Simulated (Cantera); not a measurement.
An isothermal, constant-pressure homogeneous reactor starts with C₂H₄ : O₂ : N₂ = 0.016 : 0.028 : 1 (molar parts), equivalence ratio 1.7, at 1075 K and 100000 Pa. Integrator tolerance rtol = 1e-08.

Computed with Cantera and GRI-Mech 3.0 (53 species, 325 reactions). GRI-Mech 3.0 was tuned for natural gas; its chemistry of ethylene as a main component is partial and can be far from experiment. The temperature is held fixed by assumption; the heat of reaction is taken as removed at once.

Question: What does this change do: N2 1 to 0.62 parts?

Answer: 
| quantity | before | after |
|---|---|---|
| x(C₂H₄) at 80.0 s | 0.000109 (gas-phase equilibrium <1e-12) | 0.000285 (gas-phase equilibrium <1e-12) |
| x(O₂) at 80.0 s | 2.98e-6 (gas-phase equilibrium <1e-12) | 1.21e-6 (gas-phase equilibrium <1e-12) |
| x(CH₃) at 80.0 s | 1.52e-8 (gas-phase equilibrium <1e-12) | 1.91e-8 (gas-phase equilibrium <1e-12) |
| x(H₂O₂) at 80.0 s | <1e-12 (gas-phase equilibrium <1e-12) | <1e-12 (gas-phase equilibrium <1e-12) |
| x(HCO) at 80.0 s | 2.31e-12 (gas-phase equilibrium <1e-12) | 3.89e-12 (gas-phase equilibrium 1.23e-12) |
| x(NO₂) at 80.0 s | <1e-12 (gas-phase equilibrium <1e-12) | <1e-12 (gas-phase equilibrium <1e-12) |
| x(H₂O) at 80.0 s | 0.0195 (gas-phase equilibrium 0.0110) | 0.0309 (gas-phase equilibrium 0.0171) |

Question: What does this change do: temperature 1075 to 1350 K?

Answer: 
```json
[
 {"quantity": "x(C₂H₄) at 80.0 s", "before": "0.000109 (gas-phase equilibrium <1e-12)", "after": "7.22e-6 (gas-phase equilibrium <1e-12)"},
 {"quantity": "x(O₂) at 80.0 s", "before": "2.98e-6 (gas-phase equilibrium <1e-12)", "after": "<1e-12 (gas-phase equilibrium <1e-12)"},
 {"quantity": "x(CH₃) at 80.0 s", "before": "1.52e-8 (gas-phase equilibrium <1e-12)", "after": "1.82e-7 (gas-phase equilibrium <1e-12)"},
 {"quantity": "x(H₂O₂) at 80.0 s", "before": "<1e-12 (gas-phase equilibrium <1e-12)", "after": "<1e-12 (gas-phase equilibrium <1e-12)"},
 {"quantity": "x(HCO) at 80.0 s", "before": "2.31e-12 (gas-phase equilibrium <1e-12)", "after": "1.78e-11 (gas-phase equilibrium 2.04e-11)"},
 {"quantity": "x(NO₂) at 80.0 s", "before": "<1e-12 (gas-phase equilibrium <1e-12)", "after": "<1e-12 (gas-phase equilibrium <1e-12)"},
 {"quantity": "x(H₂O) at 80.0 s", "before": "0.0195 (gas-phase equilibrium 0.0110)", "after": "0.0142 (gas-phase equilibrium 0.0136)"}
]
```
